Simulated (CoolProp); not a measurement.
The fluid at 292.42 K and 0.0558 MPa expands adiabatically to 0.00416 MPa with isentropic efficiency 0.85. The same conditions are run with several fluids, on thermodynamics alone (safety and materials aside).

Computed with CoolProp (reference Helmholtz-energy equation of state of each fluid (1-butene: Lemmon 2005; R125: Lemmon 2005; dimethyl ether: Wu 2011; chlorine: Thol 2021; CF4 (R14): Platzer 1990)). The equations of Platzer and Polt are older, rougher fits.

```csv
fluid,work (kJ/kg),final temperature (K),final phase,final density (kg/m³)
1-butene,82.7,…,gas,0.122
R125,39.5,…,gas,0.253
dimethyl ether,97.4,…,gas,0.107
chlorine,56.5,185.1,…,…
CF4 (R14),50.4,210.9,gas,0.209
```

**Question.** Complete the blanks.

**Answer.** 
- 1-butene, final temperature (K): 230.9
- R125, final temperature (K): 237.8
- dimethyl ether, final temperature (K): 216.9
- chlorine, final phase: two-phase, vapour fraction 0.975
- chlorine, final density (kg/m³): 0.197
